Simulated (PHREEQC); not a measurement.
PHREEQC input (Pitzer model, pitzer.dat):

```
SOLUTION 1
  temp 20
  units mol/kgw
  pH 7 charge
  Cl 0.16
  Mg 0.0812
  C(4) 0.087
  Na 0.087
  S(6) 0.0012
END
```

Output (species under 1e-08 mol/kgw left out):

```
Initial solution 1.

-----------------------------Solution composition------------------------------

	Elements           Molality       Moles

	C(4)              8.700e-02   8.700e-02
	Cl                1.600e-01   1.600e-01
	Mg                8.120e-02   8.120e-02
	Na                8.700e-02   8.700e-02
	S(6)              1.200e-03   1.200e-03

----------------------------Description of solution----------------------------

                                       pH  =   7.660      Charge balance
                                       pe  =   4.000
    Specific Conductance (µS/cm,  20°C)  = 17846
                        Density (g/cm³)  =   1.00980
                               Volume (L)  =   1.00517
                        Activity of water  =   0.994
                 Ionic strength (mol/kgw)  =   3.275e-01
                       Mass of water (kg)  =   1.000e+00
                 Total alkalinity (eq/kg)  =   8.700e-02
                       Total CO2 (mol/kg)  =   8.700e-02
                       Temperature (°C)  =  20.00
                  Electrical balance (eq)  =   2.506e-10
 Percent error, 100*(Cat-|An|)/(Cat+|An|)  =   0.00
                               Iterations  =  13
                         Gamma iterations  =   4
                      Osmotic coefficient  =   0.87259
                         Density of water  =   0.99820
                                  Total H  = 1.110942e+02
                                  Total O  = 5.576941e+01

----------------------------Distribution of species----------------------------

                                                    MacInnes  MacInnes
                                MacInnes       Log       Log       Log    mole V
   Species          Molality    Activity  Molality  Activity     Gamma  cm³/mol

   OH-             5.594e-07   3.110e-07    -6.252    -6.507    -0.255     -3.49
   H+              2.911e-08   2.187e-08    -7.536    -7.660    -0.124      0.00
   H2O             5.551e+01   9.935e-01     1.744    -0.003     0.000     18.05
C(4)          8.700e-02
   HCO3-           8.178e-02   5.263e-02    -1.087    -1.279    -0.191     25.40
   CO2             2.612e-03   2.725e-03    -2.583    -2.565     0.018     34.19
   MgCO3           1.719e-03   1.719e-03    -2.765    -2.765     0.000    -17.08
   CO3-2           8.914e-04   9.897e-05    -3.050    -4.004    -0.955     -2.15
Cl            1.600e-01
   Cl-             1.600e-01   1.088e-01    -0.796    -0.963    -0.167     18.39
Mg            8.120e-02
   Mg+2            7.948e-02   2.200e-02    -1.100    -1.658    -0.558    -20.60
   MgCO3           1.719e-03   1.719e-03    -2.765    -2.765     0.000    -17.08
   MgOH+           1.199e-06   9.956e-07    -5.921    -6.002    -0.081     (0)
Na            8.700e-02
   Na+             8.700e-02   6.596e-02    -1.060    -1.181    -0.120     -1.04
S(6)          1.200e-03
   SO4-2           1.200e-03   1.506e-04    -2.921    -3.822    -0.901     16.50

------------------------------Saturation indices-------------------------------

  Phase               SI** log IAP   log K(293 K,   1 atm)

  Bischofite       -8.26     -3.60    4.65  MgCl2:6H2O
  Brucite          -3.73    -14.67  -10.94  Mg(OH)2
  Burkeite        -17.96    -18.73   -0.77  Na6CO3(SO4)2
  CO2(g)           -1.16     -2.56   -1.41  CO2
  Epsomite         -3.61     -5.50   -1.89  MgSO4:7H2O
  H2O(g)           -1.64     -0.00    1.63  H2O
  Halite           -3.71     -2.14    1.57  NaCl
  Hexahydrite      -3.94     -5.50   -1.55  MgSO4:6H2O
  Kieserite        -5.30     -5.48   -0.18  MgSO4:H2O
  Leonhardite      -4.60     -5.49   -0.89  MgSO4:4H2O
  Magnesite         2.15     -5.66   -7.82  MgCO3
  MgCl2_2H2O      -18.57     -3.59   14.98  MgCl2:2H2O
  MgCl2_4H2O      -10.67     -3.60    7.08  MgCl2:4H2O
  Mirabilite       -4.75     -6.21   -1.46  Na2SO4:10H2O
  Nahcolite        -2.10    -12.85  -10.74  NaHCO3
  Natron           -5.57     -6.39   -0.82  Na2CO3:10H2O
  Pentahydrite     -4.21     -5.49   -1.28  MgSO4:5H2O
  Thenardite       -5.91     -6.18   -0.28  Na2SO4
  Trona            -7.83    -19.22  -11.38  Na3H(CO3)2:2H2O

**For a gas, SI = log10(fugacity). Fugacity = pressure * phi / 1 atm.
  For ideal gases, phi = 1.
```

This is a speciation only: nothing precipitates in the calculation. Examples of supersaturated solids here: Magnesite (slow to form). Others may be too. Rows of some solids may be left out of the saturation table. The pe isn't typed and stays at its default of 4, so the indices of metals, sulfur and redox gases mean little.
